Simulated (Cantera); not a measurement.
Charge: 1 mol Si, 2.8 mol HBr, held at 877 °C.

These are equilibrium values from Cantera (NASA tables, ideal gas, pure condensed phases), not measurements of a reactor. Candidate condensed phases: Br2, Si; 19 gas species. The tables' values for SiBr3 are old estimates; treat these amounts as uncertain. Equilibrium is a limit: real reactors are often held back by kinetics, nucleation or transport.

x: gas mole fraction; n: condensed amount in mol.

```json
[
 {"P (Pa)": "1", "x H2": "0.358", "x SiBr2": "0.343", "x HBr": "0.286", "x SiBr4": "0.00348", "x SiHBr3": "5.28e-5", "x SiBr3": "0.00364", "n Si(s)": "___"},
 {"P (Pa)": "5.20", "x H2": "0.369", "x SiBr2": "0.323", "x HBr": "0.281", "x SiBr4": "0.0161", "x SiHBr3": "0.000256", "x SiBr3": "0.00761", "n Si(s)": "___"},
 {"P (Pa)": "27", "x H2": "0.399", "x SiBr2": "0.265", "x HBr": "0.265", "x SiBr4": "0.0563", "x SiHBr3": "0.00102", "x SiBr3": "0.0129", "n Si(s)": "___"},
 {"P (Pa)": "140", "x H2": "0.452", "x SiBr2": "0.174", "x HBr": "0.229", "x SiBr4": "0.126", "x SiHBr3": "0.00301", "x SiBr3": "0.0156", "n Si(s)": "___"},
 {"P (Pa)": "720", "x H2": "0.510", "x SiBr2": "0.0952", "x HBr": "0.180", "x SiBr4": "0.194", "x SiHBr3": "0.00665", "x SiBr3": "0.0143", "n Si(s)": "___"},
 {"P (Pa)": "3700", "x H2": "0.557", "x SiBr2": "0.0468", "x HBr": "0.132", "x SiBr4": "0.241", "x SiHBr3": "0.0123", "x SiBr3": "0.0112", "n Si(s)": "0.308"},
 {"P (Pa)": "19000", "x H2": "0.589", "x SiBr2": "0.0218", "x HBr": "0.0924", "x SiBr4": "0.267", "x SiHBr3": "0.0206", "x SiBr3": "0.00804", "n Si(s)": "0.310"},
 {"P (Pa)": "100000", "x H2": "0.609", "x SiBr2": "0.00970", "x HBr": "0.0626", "x SiBr4": "0.279", "x SiHBr3": "0.0328", "x SiBr3": "0.00548", "n Si(s)": "0.301"}
]
```

Q: Fill in the missing entries.

A: 
- 1, n Si(s): 0.0228
- 5.20, n Si(s): 0.0456
- 27, n Si(s): 0.117
- 140, n Si(s): 0.215
- 720, n Si(s): 0.282
